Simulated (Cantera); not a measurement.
A closed system holds: 1 mol Si, 0.16 mol NH3, 3.1 mol CO, held at 1775 K and 23.0 Pa.

These are equilibrium values from Cantera (NASA tables, ideal gas, pure condensed phases), not measurements of a reactor. Candidate condensed phases: C, C6H6, C7H8, C8H18, H2O, Si, SiC, SiO2, Si2N2O, Si3N4; 151 gas species. Equilibrium is a limit: real reactors are often held back by kinetics, nucleation or transport.

Base state: CO 0.758, SiO 0.145, H2 0.0674, N2 0.0233, H 0.00496, Si 0.00125, HCN 3.53e-5, Si2C 1.16e-5 (mole fractions); condensed: SiC(s).

What changes in the equilibrium state with this change: temperature from 1775 K to 1600 K?


```csv
species,before,after
CO,0.758,0.760
SiO,0.145,0.146
H2,0.0674,0.0697
H,0.00496,0.000946
N2,0.0233,0.0234
Si2C,1.16e-5,1.15e-7
Si,0.00125,3.63e-5
HCN,3.53e-5,1.01e-5
"SiC(s), mol",0.498,0.500
```
